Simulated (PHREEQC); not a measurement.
Predominance of As at 25 °C: total As 0.0002 mol/kgw, in an inert sodium salt; pH is set by adding NaOH or an inert acid, and the ionic strength runs from 0.0016 to 0.14 mol/kgw over the map. No CO2 enters from the air. The second axis is pe, inside the stability field of water, with full redox equilibrium. Only these solids could form: Arsenolite, As_native.  Each point names the form that holds most of the As.

The numbers come from PHREEQC with the ion-association model, wateq4f.dat.

Question: Which form predominates at each of these points? (1) pH 13, pe 2 (Eh 0.12 V); (2) pH 1, pe 17 (Eh 1.01 V); (3) pH 13, pe -2.5 (Eh -0.15 V); (4) pH 1, pe 6.5 (Eh 0.38 V); (5) pH 10, pe 0.5 (Eh 0.03 V); (6) pH 6, pe 12.5 (Eh 0.74 V).

Answer: (1) AsO4-3; (2) H3AsO4 (aq); (3) AsO4-3; (4) H3AsO3 (aq); (5) HAsO4-2; (6) H2AsO4-.

Phases and species missing from the database can't appear, and slow reactions may keep a real system off this map.
